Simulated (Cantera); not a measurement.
Input (Python, Cantera) and output of one run.

```python
import numpy as np
import cantera as ct

gas_names = """
    CO O2
""".split()
cond_names = """
    K2CO3(s) K2CO3(L) K(cr) K(L)
""".split()


# ... load() reads the species with a 1 bar reference pressure and builds the phases ...
species = {s.name: s for s in load("nasa_gas.yaml", gas_names) + load("nasa_condensed.yaml", cond_names)}
# Each term lists the table entries of one substance; the one whose range holds T is used.
reactions = {
    'K2CO3 = CO(g) + O2(g) + 2 K':
        [(-1, ['K2CO3(s)', 'K2CO3(L)']), (1, ['CO']), (1, ['O2']), (2, ['K(cr)', 'K(L)'])],
}


def pick(names, T):
    return next(species[n] for n in names if species[n].thermo.min_temp <= T <= species[n].thermo.max_temp)


results = []
for label, terms in reactions.items():
    print(label)
    print("     T/K   dH/kJ  dS/(J/K)   dG/kJ   log10 K")
    for T in [300, 425, 575, 725, 875, 1025, 1175, 1325]:
        used = [(nu, pick(names, T)) for nu, names in terms]
        dH = sum(nu * s.thermo.h(T) for nu, s in used) / 1e6
        dS = sum(nu * s.thermo.s(T) for nu, s in used) / 1e3
        dG = dH - T * dS / 1e3
        logK = -dG * 1e6 / (ct.gas_constant * T * np.log(10))
        results.append((label, T, dH, dS, dG, logK, [s.name for _, s in used]))
        print(f"{T:8g} {dH:8.1f} {dS:8.1f} {dG:8.1f} {logK:8.2f}")
```

It prints:

```
K2CO3 = CO(g) + O2(g) + 2 K
     T/K   dH/kJ  dS/(J/K)   dG/kJ   log10 K
     300   1039.7    376.6    926.7  -161.34
     425   1044.2    390.2    878.3  -107.95
     575   1041.6    385.0    820.2   -74.50
     725   1036.7    377.6    763.0   -54.97
     875   1030.0    369.2    706.9   -42.20
    1025   1021.6    360.4    652.2   -33.24
    1175    984.1    327.8    598.9   -26.62
    1325    973.3    319.2    550.4   -21.70
```

Standard-state values (1 bar) from the NASA 1993 polynomials, evaluated with Cantera. Condensed species are held in their standard states even where they would react or evaporate.
